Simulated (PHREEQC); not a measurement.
Synthetic water in mg/kgw, 10 °C, pH 3.58, pe 9.7: Na 5.33; K 9.78; Ca 78.1; Mg 15.3; Cl 47.2; S(6) as SO4 235; Al 0.0251; Ba 2.52.

Valence states are taken as typed.

Computed with PHREEQC (ion-association model, wateq4f.dat).

```json
{
 "ionic_strength": "0.00965 mol/kgw",
 "total_alkalinity": "-0.316 meq/kg",
 "charge_balance_error": "-2.1 %"
}
```

```csv
species,molality,activity,log γ
SO4-2,0.00205,0.00139,-0.169
Ca+2,0.00168,0.00114,-0.167
Cl-,0.00133,0.00120,-0.044
Mg+2,0.000548,0.000375,-0.164
H+,0.000287,0.000263,-0.038
CaSO4,0.000273,0.000273,0.001
K+,0.000248,0.000225,-0.044
Na+,0.000230,0.000209,-0.043
MgSO4,8.13e-5,8.15e-5,0.001
HSO4-,2.89e-5,2.62e-5,-0.043
Ba+2,1.25e-5,8.45e-6,-0.169
BaSO4,5.88e-6,5.90e-6,0.001
KSO4-,1.83e-6,1.67e-6,-0.042
NaSO4-,1.45e-6,1.32e-6,-0.042
```

This is a speciation only: nothing precipitates in the calculation. Examples of supersaturated solids here: Barite. Others may be too. Species that the database lacks are ignored. Away from 25 °C the constants follow the database's enthalpies or fits; those with neither stay at their 25 °C values.
